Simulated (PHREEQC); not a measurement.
Part of a PHREEQC output (ion-association model, wateq4f.dat) (species under 1e-09 mol/kgw left out):

```
Initial solution 1.

-----------------------------Solution composition------------------------------

	Elements           Molality       Moles

	Br                9.400e-02   9.400e-02
	Cl                4.100e-03   4.100e-03
	Cs                1.155e-01   1.155e-01
	I                 3.500e-03   3.500e-03
	P                 3.100e-02   3.100e-02
	S(6)              5.600e-02   5.600e-02
	Zn                4.700e-02   4.700e-02

----------------------------Description of solution----------------------------

                                       pH  =   2.026      Charge balance
                                       pe  =   4.000
                        Activity of water  =   0.994
                 Ionic strength (mol/kgw)  =   2.456e-01
                       Mass of water (kg)  =   1.000e+00
                 Total alkalinity (eq/kg)  =  -3.510e-02
                       Temperature (°C)  =  20.00
                  Electrical balance (eq)  =   5.320e-16
 Percent error, 100*(Cat-|An|)/(Cat+|An|)  =   0.00
                               Iterations  =  14
                                  Total H  = 1.111095e+02
                                  Total O  = 5.585422e+01

----------------------------Distribution of species----------------------------

                                               Log       Log       Log    mole V
   Species          Molality    Activity  Molality  Activity     Gamma  cm³/mol

   H+              1.190e-02   9.411e-03    -1.925    -2.026    -0.102      0.00
   H2O             5.551e+01   9.942e-01     1.744    -0.003     0.000     18.05
Br            9.400e-02
   Br-             9.377e-02   6.946e-02    -1.028    -1.158    -0.130     (0)
   ZnBr+           2.242e-04   1.661e-04    -3.649    -3.780    -0.130     (0)
   ZnBr2           4.341e-06   4.593e-06    -5.362    -5.338     0.025     (0)
Cl            4.100e-03
   Cl-             4.022e-03   2.807e-03    -2.396    -2.552    -0.156     (0)
   ZnCl+           7.789e-05   5.490e-05    -4.108    -4.260    -0.152     (0)
   ZnCl2           1.494e-07   1.581e-07    -6.826    -6.801     0.025     (0)
Cs            1.155e-01
   Cs+             1.155e-01   8.556e-02    -0.937    -1.068    -0.130     (0)
I             3.500e-03
   I-              3.500e-03   2.593e-03    -2.456    -2.586    -0.130     (0)
   ZnI+            3.915e-08   2.900e-08    -7.407    -7.538    -0.130     (0)
   ZnI2            1.179e-09   1.248e-09    -8.928    -8.904     0.025     (0)
P             3.100e-02
   H2PO4-          1.626e-02   1.196e-02    -1.789    -1.922    -0.134     (0)
   H3PO4           1.474e-02   1.559e-02    -1.832    -1.807     0.025     (0)
   HPO4-2          2.742e-07   7.668e-08    -6.562    -7.115    -0.553     (0)
S(6)          5.600e-02
   SO4-2           2.698e-02   7.378e-03    -1.569    -2.132    -0.563     (0)
   ZnSO4           1.429e-02   1.512e-02    -1.845    -1.820     0.025     (0)
   HSO4-           8.467e-03   6.066e-03    -2.072    -2.217    -0.145     (0)
   Zn(SO4)2-2      3.132e-03   9.429e-04    -2.504    -3.026    -0.521     (0)
Zn            4.700e-02
   Zn+2            2.927e-02   9.092e-03    -1.534    -2.041    -0.508     (0)
   ZnSO4           1.429e-02   1.512e-02    -1.845    -1.820     0.025     (0)
   Zn(SO4)2-2      3.132e-03   9.429e-04    -2.504    -3.026    -0.521     (0)
   ZnBr+           2.242e-04   1.661e-04    -3.649    -3.780    -0.130     (0)
   ZnCl+           7.789e-05   5.490e-05    -4.108    -4.260    -0.152     (0)
   ZnBr2           4.341e-06   4.593e-06    -5.362    -5.338     0.025     (0)
   ZnCl2           1.494e-07   1.581e-07    -6.826    -6.801     0.025     (0)
   ZnI+            3.915e-08   2.900e-08    -7.407    -7.538    -0.130     (0)
   ZnI2            1.179e-09   1.248e-09    -8.928    -8.904     0.025     (0)

------------------------------Saturation indices-------------------------------

  Phase               SI** log IAP   log K(293 K,   1 atm)

  Bianchite        -2.43     -4.19   -1.76  ZnSO4:6H2O
  Goslarite        -2.19     -4.19   -2.00  ZnSO4:7H2O
  H2(g)           -12.05    -15.18   -3.13  H2
  H2O(g)           -1.64     -0.00    1.64  H2O
  O2(g)           -60.81    -63.66   -2.85  O2
  Zincite(c)       -9.40      2.01   11.41  ZnO
  Zincosite        -7.42     -4.17    3.25  ZnSO4
  Zn(OH)2-a       -10.44      2.01   12.45  Zn(OH)2
  Zn(OH)2-b        -9.74      2.01   11.75  Zn(OH)2
  Zn(OH)2-c       -10.19      2.01   12.20  Zn(OH)2
  Zn(OH)2-e        -9.49      2.01   11.50  Zn(OH)2
  Zn(OH)2-g        -9.70      2.01   11.71  Zn(OH)2
  Zn2(OH)2SO4      -9.67     -2.17    7.50  Zn2(OH)2SO4
  Zn2(OH)3Cl      -15.76     -0.56   15.20  Zn2(OH)3Cl
  Zn3(PO4)2:4w     -9.05    -41.09  -32.04  Zn3(PO4)2:4H2O
  Zn3O(SO4)2      -26.13     -6.34   19.80  ZnO:2ZnSO4
  Zn4(OH)6SO4     -26.55      1.85   28.40  Zn4(OH)6SO4
  Zn5(OH)8Cl2     -37.62      0.88   38.50  Zn5(OH)8Cl2
  ZnBr2:2H2O       -9.67     -4.36    5.30  ZnBr2:2H2O
  ZnCl2           -14.39     -7.14    7.25  ZnCl2
  ZnMetal         -36.26    -10.04   26.22  Zn
  ZnO(a)           -9.30      2.01   11.31  ZnO
  ZnSO4:H2O        -3.74     -4.18   -0.44  ZnSO4:H2O

**For a gas, SI = log10(fugacity). Fugacity = pressure * phi / 1 atm.
  For ideal gases, phi = 1.
```

**Question.** What share of the Zn does its main species hold, and what mean charge does dissolved Zn carry?

**Answer.** Zn+2 holds 62 % of the Zn; over all its species the charge per Zn is 1.12.

Precipitation was switched off in this run. Complexes and solids missing from the database can't appear. H3PO4, which wateq4f.dat lacks, is added to it with the constant of phreeqc.dat. The database has no phosphate complexes of Zn. Rows of some solids may be left out of the saturation table. The pe isn't typed and stays at its default of 4, so the indices of metals, sulfur and redox gases mean little.
